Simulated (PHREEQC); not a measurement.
0.51 g of hydrous ferric oxide (600 m²/g; 0.2 weak and 0.005 strong sites per Fe, Dzombak-Morel constants, diffuse double layer) in 1 kg of water with 0.005 mol/kgw of an inert sodium salt and 0.00012 mol/kgw NaAsO2 and 0.0018 mol/kgw ZnCl2, at 25 °C; the pH is set by adding NaOH or the inert anion's acid. The system is closed to oxygen. CO2 from the air is kept out. Precipitation was switched off in this run.

The series has 13 steps of pH, from 4 to 12.

The numbers come from PHREEQC with the ion-association model, wateq4f.dat.

### Question
Near which pH is half of the As sorbed, and on which side is more sorbed?

### Answer
Near pH 9.6, with more sorbed at lower pH.

### Question
At which pH does the surface charge pass through zero?

### Answer
Near pH 10.4.

Along this series the solution becomes supersaturated in solids that the run did not let form, among them Zincite(c), Zn5(OH)8Cl2.
